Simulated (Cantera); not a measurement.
Reactions in the system Cl-Fe-H-O

Source: NASA polynomial tables (part measured, part estimated), evaluated in Cantera. Values are per mole of reaction as written; species without (g) are pure solids or liquids, kept so even where they would boil at 1 bar.

2 Fe₂O₃ + 6 HCl(g) → Fe₂Cl₆(g) + 2 Fe(OH)₃

```
T (K)  ΔH° (kJ)  ΔS° (J/K)  ΔG° (kJ)  log10 K
-----  --------  ---------  --------  -------
350      -115.4     -551.0      77.4   -11.55
400      -115.6     -551.5     104.9   -13.70
450      -115.7     -551.6     132.5   -15.38
500      -115.6     -551.5     160.1   -16.73
550      -115.5     -551.3     187.7   -17.82
600      -115.4     -551.1     215.2   -18.74
650      -115.5     -551.2     242.8   -19.51
700      -115.7     -551.5     270.4   -20.17
```

2 FeCl₃ → Cl₂(g) + 2 FeCl₂(g)

```tsv
T (K)	ΔH° (kJ)	ΔS° (J/K)	ΔG° (kJ)	log10 K	condensed phases
350	514.4	529.5	329.1	-49.11	FeCl₃(s)
400	511.7	522.2	302.8	-39.54	FeCl₃(s)
450	508.4	514.6	276.8	-32.13	FeCl₃(s)
500	504.6	506.5	251.3	-26.25	FeCl₃(s)
550	500.3	498.3	226.2	-21.48	FeCl₃(s)
600	409.2	340.5	204.9	-17.84	FeCl₃(l)
650	403.8	331.8	188.1	-15.12	FeCl₃(l)
700	398.4	323.8	171.7	-12.81	FeCl₃(l)
```
